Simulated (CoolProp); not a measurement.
A simple Rankine cycle with R1234ze(E): condensing at 308.15 K, boiler at 2.06 MPa, turbine inlet 359.3 K, turbine efficiency 0.8, pump efficiency 0.6, no recuperator. Each further row changes one setting.

Model: reference Helmholtz-energy equation of state, Thol 2016, in CoolProp.

```csv
case,thermal efficiency (%),net work (kJ/kg),heat in (kJ/kg),turbine exit temperature (K),volume ratio over the turbine
as stated,8.1,15.0,185,319.1,3.52
turbine inlet 379.3 K,8.3,17.5,212,342.8,3.31
condensing temperature 300.15 K,9.4,18.5,196,312.7,4.46
boiler pressure 1.44 MPa,6.0,11.9,199,335.5,2.25
turbine efficiency 0.7,7.0,12.9,185,321.2,3.56
```
